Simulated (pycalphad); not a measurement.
Source of the numbers: pycalphad with the COST 507 light-alloy database (1999); pressure 1 atm. These are 1990s assessments: newer ones move some temperatures and phases.

**Question.** How does the equilibrium phase assembly of Al-1.73Si-0.78C (at.%) change on cooling from 1850 K to 530 K?

**Answer.** 
| T (K) | phases above | phases below |
|---|---|---|
| 1031.8 | AL4C3 + LIQUID | AL4C3 + AL8SIC7 + LIQUID |
| 1019.7 | AL4C3 + AL8SIC7 + LIQUID | AL8SIC7 + LIQUID |
| 923.3 | AL8SIC7 + LIQUID | AL8SIC7 + FCC_A1 + LIQUID |
| 877.7 | AL8SIC7 + FCC_A1 + LIQUID | AL4SIC4 + FCC_A1 + LIQUID |
| 847.4 | AL4SIC4 + FCC_A1 + LIQUID | AL4SIC4 + DIAMOND_A4 + FCC_A1 |
| 847.1 | AL4SIC4 + DIAMOND_A4 + FCC_A1 | AL4SIC4 + FCC_A1 + LIQUID |
| 847.0 | AL4SIC4 + FCC_A1 + LIQUID | AL4SIC4 + FCC_A1 |
| 846.8 | AL4SIC4 + FCC_A1 | AL4SIC4 + FCC_A1 + LIQUID |
| 846.7 | AL4SIC4 + FCC_A1 + LIQUID | AL4SIC4 + DIAMOND_A4 + FCC_A1 |
| 698 ± 1 | AL4SIC4 + DIAMOND_A4 + FCC_A1 | AL8SIC7 + DIAMOND_A4 + FCC_A1 |
Changes were sought between steps of 40 K, so a narrower field can be missed. At the top of the range, 1850 K, the alloy is not yet fully liquid: it holds LIQUID + AL4C3.

Database names, with the compositions (at.%) that they take in these runs: AL4C3: Al 57 C 43; AL8SIC7: Al 50 C 44 Si 6; AL4SIC4: Al 44 C 44 Si 11. FCC_A1 is fcc; DIAMOND_A4 is diamond (Si).
